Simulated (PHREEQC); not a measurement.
Synthetic water in mmol/kgw, 65 °C, pH 3.36, pe 8.4:

```csv
constituent,mmol/kgw
Na,1.81
K,0.0543
Ca,6.73
Mg,1.77
Cl,3.4
S(6),8.89
Cu(2),0.563
Si,0.00443
F,0.0965
Al,0.376
Sr,0.191
Pb,0.0946
```

Valence states are taken as typed.

Equilibrium calculation in PHREEQC: ion-association model, wateq4f.dat.

The ionic strength comes out as 0.0268 mol/kgw. What activity coefficients do H+, Ca+2, AlOH+2, NaSO4-, Cl- get?

H+ 0.87, Ca+2 0.53, AlOH+2 0.53, NaSO4- 0.85, Cl- 0.84.

Precipitation was switched off in this run. Examples of supersaturated solids here: Anglesite, Celestite. Others may be too. Species that the database lacks are ignored. At this temperature some constants are extrapolated from 25 °C, and those without enthalpy data are left unchanged. SiF6-2 is the database's only silicon fluoride. Fluoro complexes past AlF4- and FeF3 are missing from the database.
